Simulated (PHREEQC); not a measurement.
PHREEQC input (ion-association model, phreeqc.dat):

```
SOLUTION 1
  temp 25
  units mol/kgw
  pH 7 charge
  Cl 0.1894
  Cu(2) 0.0047
  B 0.0028
END
```

Output (species under 1e-10 mol/kgw left out):

```
Initial solution 1.

-----------------------------Solution composition------------------------------

	Elements           Molality       Moles

	B                 2.800e-03   2.800e-03
	Cl                1.894e-01   1.894e-01
	Cu(2)             4.700e-03   4.700e-03

----------------------------Description of solution----------------------------

                                       pH  =   0.842      Charge balance
                                       pe  =   4.000
    Specific Conductance (µS/cm,  25°C)  = 61446
                        Density (g/cm³)  =   1.00091
                               Volume (L)  =   1.00646
                        Activity of water  =   0.994
                 Ionic strength (mol/kgw)  =   1.927e-01
                       Mass of water (kg)  =   1.000e+00
                 Total alkalinity (eq/kg)  =  -1.800e-01
                       Temperature (°C)  =  25.00
                  Electrical balance (eq)  =   1.719e-11
 Percent error, 100*(Cat-|An|)/(Cat+|An|)  =   0.00
                               Iterations  =   7
                                  Total H  = 1.112008e+02
                                  Total O  = 5.551462e+01

----------------------------Distribution of species----------------------------

                                               Log       Log       Log    mole V
   Species          Molality    Activity  Molality  Activity     Gamma  cm³/mol

   H+              1.800e-01   1.438e-01    -0.745    -0.842    -0.097      0.00
   H2O             5.551e+01   9.936e-01     1.744    -0.003     0.000     18.07
B             2.800e-03
   H3BO3           2.800e-03   2.927e-03    -2.553    -2.534     0.019     39.23
Cl            1.894e-01
   Cl-             1.887e-01   1.355e-01    -0.724    -0.868    -0.144     18.45
   CuCl+           6.693e-04   4.827e-04    -3.174    -3.316    -0.142      1.13
   CuCl2           3.360e-05   3.513e-05    -4.474    -4.454     0.019     31.02
   CuCl3-          2.342e-08   1.689e-08    -7.630    -7.772    -0.142     (0)
Cu(2)         4.700e-03
   Cu+2            3.997e-03   1.323e-03    -2.398    -2.878    -0.480    -25.77
   CuCl+           6.693e-04   4.827e-04    -3.174    -3.316    -0.142      1.13
   CuCl2           3.360e-05   3.513e-05    -4.474    -4.454     0.019     31.02
   CuCl3-          2.342e-08   1.689e-08    -7.630    -7.772    -0.142     (0)
   CuOH+           1.268e-10   9.141e-11    -9.897   -10.039    -0.142     (0)

------------------------------Saturation indices-------------------------------

  Phase               SI** log IAP   log K(298 K,   1 atm)

  H2(g)            -9.73    -12.83   -3.10  H2
  H2O(g)           -1.51     -0.00    1.50  H2O
  O2(g)           -63.82    -66.72   -2.89  O2

**For a gas, SI = log10(fugacity). Fugacity = pressure * phi / 1 atm.
  For ideal gases, phi = 1.
```

No solid was allowed to form. Rows of some solids may be left out of the saturation table. The pe isn't typed and stays at its default of 4, so the indices of metals, sulfur and redox gases mean little.
